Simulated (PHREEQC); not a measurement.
PHREEQC input (ion-association model, phreeqc.dat):

```
SOLUTION 1
  temp 25
  units mmol/kgw
  pH 7 charge
  F 27.348
  Si 0.058
  N(5) 0.24
END
```

Output (species under 1e-12 mol/kgw left out):

```
Initial solution 1.

-----------------------------Solution composition------------------------------

	Elements           Molality       Moles

	F                 2.735e-02   2.735e-02
	N(5)              2.400e-04   2.400e-04
	Si                5.800e-05   5.800e-05

----------------------------Description of solution----------------------------

                                       pH  =   2.374      Charge balance
                                       pe  =   4.000
    Specific Conductance (µS/cm,  25°C)  = 1717
                        Density (g/cm³)  =   0.99731
                               Volume (L)  =   1.00326
                        Activity of water  =   0.999
                 Ionic strength (mol/kgw)  =   4.573e-03
                       Mass of water (kg)  =   1.000e+00
                 Total alkalinity (eq/kg)  =  -2.759e-02
                       Temperature (°C)  =  25.00
                  Electrical balance (eq)  =  -1.135e-15
 Percent error, 100*(Cat-|An|)/(Cat+|An|)  =  -0.00
                               Iterations  =   9
                                  Total H  = 1.110398e+02
                                  Total O  = 5.550694e+01

----------------------------Distribution of species----------------------------

                                               Log       Log       Log    mole V
   Species          Molality    Activity  Molality  Activity     Gamma  cm³/mol

   H+              4.515e-03   4.225e-03    -2.345    -2.374    -0.029      0.00
   OH-             2.577e-12   2.394e-12   -11.589   -11.621    -0.032     -4.07
   H2O             5.551e+01   9.995e-01     1.744    -0.000     0.000     18.07
F             2.735e-02
   HF              2.251e-02   2.253e-02    -1.648    -1.647     0.000     12.50
   F-              3.828e-03   3.556e-03    -2.417    -2.449    -0.032     -1.28
   HF2-            3.307e-04   3.075e-04    -3.481    -3.512    -0.032     22.09
   SiF6-2          5.800e-05   4.358e-05    -4.237    -4.361    -0.124     42.71
N(5)          2.400e-04
   NO3-            2.400e-04   2.228e-04    -3.620    -3.652    -0.032     29.52
Si            5.800e-05
   SiF6-2          5.800e-05   4.358e-05    -4.237    -4.361    -0.124     42.71
   H4SiO4          4.453e-11   4.457e-11   -10.351   -10.351     0.000     52.08

------------------------------Saturation indices-------------------------------

  Phase               SI** log IAP   log K(298 K,   1 atm)

  Chalcedony       -6.80    -10.35   -3.55  SiO2
  H2(g)           -12.80    -15.90   -3.10  H2
  H2O(g)           -1.50     -0.00    1.50  H2O
  O2(g)           -57.69    -60.58   -2.89  O2
  Quartz           -6.37    -10.35   -3.98  SiO2
  SiO2(a)          -7.64    -10.35   -2.71  SiO2

**For a gas, SI = log10(fugacity). Fugacity = pressure * phi / 1 atm.
  For ideal gases, phi = 1.
```

No solid was allowed to form. SiF6-2 is the database's only silicon fluoride. Rows of some solids may be left out of the saturation table. The pe isn't typed and stays at its default of 4, so the indices of metals, sulfur and redox gases mean little. The printed conductance leaves out ions that have no diffusion coefficient in the database.
